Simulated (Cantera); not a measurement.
## Reactions in the system K-O-S

Source: NASA polynomial tables (part measured, part estimated), evaluated in Cantera. Values are per mole of reaction as written; species without (g) are pure solids or liquids, kept so even where they would boil at 1 bar.

K₂SO₄ ⇌ 2 K(g) + 4 O(g) + S

```
T (K)  ΔH° (kJ)  ΔS° (J/K)  ΔG° (kJ)  log10 K  condensed phases
-----  --------  ---------  --------  -------  ----------------
300      2612.5      821.6    2366.0  -411.95    K₂SO₄(s), S(s)
700      2614.9      830.2    2033.7  -151.75    K₂SO₄(s), S(l)
750      2613.2      827.9    1992.2  -138.75    K₂SO₄(s), S(l)
800      2611.2      825.3    1950.9  -127.38    K₂SO₄(s), S(l)
850      2608.9      822.5    1909.7  -117.36    K₂SO₄(s), S(l)
900      2598.9      811.0    1869.1  -108.47    K₂SO₄(s), S(l)
950      2597.4      809.4    1828.5  -100.54    K₂SO₄(s), S(l)
```

K₂SO₄ ⇌ SO₂(g) + 2 K + O₂(g)

```json
[
 {"T (K)": "300", "ΔH° (kJ)": "1140.9", "ΔS° (J/K)": "407.2", "ΔG° (kJ)": "1018.8", "log10 K": "-177.38", "condensed phases": "K₂SO₄(s), K(s)"},
 {"T (K)": "700", "ΔH° (kJ)": "1137.0", "ΔS° (J/K)": "405.4", "ΔG° (kJ)": "853.3", "log10 K": "-63.67", "condensed phases": "K₂SO₄(s), K(l)"},
 {"T (K)": "750", "ΔH° (kJ)": "1134.8", "ΔS° (J/K)": "402.2", "ΔG° (kJ)": "833.1", "log10 K": "-58.02", "condensed phases": "K₂SO₄(s), K(l)"},
 {"T (K)": "800", "ΔH° (kJ)": "1132.2", "ΔS° (J/K)": "398.9", "ΔG° (kJ)": "813.1", "log10 K": "-53.09", "condensed phases": "K₂SO₄(s), K(l)"},
 {"T (K)": "850", "ΔH° (kJ)": "1129.4", "ΔS° (J/K)": "395.5", "ΔG° (kJ)": "793.2", "log10 K": "-48.74", "condensed phases": "K₂SO₄(s), K(l)"},
 {"T (K)": "900", "ΔH° (kJ)": "1118.9", "ΔS° (J/K)": "383.3", "ΔG° (kJ)": "773.9", "log10 K": "-44.92", "condensed phases": "K₂SO₄(s), K(l)"},
 {"T (K)": "950", "ΔH° (kJ)": "1116.8", "ΔS° (J/K)": "381.1", "ΔG° (kJ)": "754.8", "log10 K": "-41.50", "condensed phases": "K₂SO₄(s), K(l)"}
]
```

3 K₂SO₄ ⇌ 6 K(g) + O₃(g) + 3 SO₃(g)

```json
[
 {"T (K)": "300", "ΔH° (kJ)": "3801.6", "ΔS° (J/K)": "1444.3", "ΔG° (kJ)": "3368.3", "log10 K": "-586.47"},
 {"T (K)": "700", "ΔH° (kJ)": "3752.9", "ΔS° (J/K)": "1346.2", "ΔG° (kJ)": "2810.6", "log10 K": "-209.72"},
 {"T (K)": "750", "ΔH° (kJ)": "3744.1", "ΔS° (J/K)": "1334.0", "ΔG° (kJ)": "2743.6", "log10 K": "-191.08"},
 {"T (K)": "800", "ΔH° (kJ)": "3734.4", "ΔS° (J/K)": "1321.5", "ΔG° (kJ)": "2677.2", "log10 K": "-174.80"},
 {"T (K)": "850", "ΔH° (kJ)": "3723.8", "ΔS° (J/K)": "1308.7", "ΔG° (kJ)": "2611.4", "log10 K": "-160.48"},
 {"T (K)": "900", "ΔH° (kJ)": "3690.2", "ΔS° (J/K)": "1269.7", "ΔG° (kJ)": "2547.5", "log10 K": "-147.85"},
 {"T (K)": "950", "ΔH° (kJ)": "3682.1", "ΔS° (J/K)": "1260.8", "ΔG° (kJ)": "2484.3", "log10 K": "-136.59"}
]
```
